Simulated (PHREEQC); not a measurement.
PHREEQC input (ion-association model, wateq4f.dat):

```
SOLUTION_SPECIES
  PO4-3 + 3H+ = H3PO4  # constants of phreeqc.dat
    -log_k 21.721
    -delta_h -10.1 kJ
SOLUTION 1
  temp 31
  units mmol/kgw
  pH 7 charge
  P 4.4
END
```

Output (species under 1e-08 mol/kgw left out):

```
Initial solution 1.

-----------------------------Solution composition------------------------------

	Elements           Molality       Moles

	P                 4.400e-03   4.400e-03

----------------------------Description of solution----------------------------

                                       pH  =   2.537      Charge balance
                                       pe  =   4.000
                        Activity of water  =   1.000
                 Ionic strength (mol/kgw)  =   3.073e-03
                       Mass of water (kg)  =   1.000e+00
                 Total alkalinity (eq/kg)  =  -4.400e-03
                       Temperature (°C)  =  31.00
                  Electrical balance (eq)  =  -1.827e-13
 Percent error, 100*(Cat-|An|)/(Cat+|An|)  =  -0.00
                               Iterations  =   8
                                  Total H  = 1.110256e+02
                                  Total O  = 5.552382e+01

----------------------------Distribution of species----------------------------

                                               Log       Log       Log    mole V
   Species          Molality    Activity  Molality  Activity     Gamma  cm³/mol

   H+              3.073e-03   2.904e-03    -2.512    -2.537    -0.025      0.00
   H2O             5.551e+01   9.999e-01     1.744    -0.000     0.000     18.10
P             4.400e-03
   H2PO4-          3.073e-03   2.895e-03    -2.512    -2.538    -0.026     (0)
   H3PO4           1.327e-03   1.328e-03    -2.877    -2.877     0.000     (0)
   HPO4-2          8.139e-08   6.395e-08    -7.089    -7.194    -0.105     (0)

------------------------------Saturation indices-------------------------------

  Phase               SI** log IAP   log K(304 K,   1 atm)

  H2(g)           -13.07    -16.25   -3.18  H2
  H2O(g)           -1.36     -0.00    1.36  H2O
  O2(g)           -55.05    -57.98   -2.93  O2

**For a gas, SI = log10(fugacity). Fugacity = pressure * phi / 1 atm.
  For ideal gases, phi = 1.
```

Precipitation was switched off in this run. H3PO4, which wateq4f.dat lacks, is added to it with the constant of phreeqc.dat. Rows of some solids may be left out of the saturation table. The pe isn't typed and stays at its default of 4, so the indices of metals, sulfur and redox gases mean little.
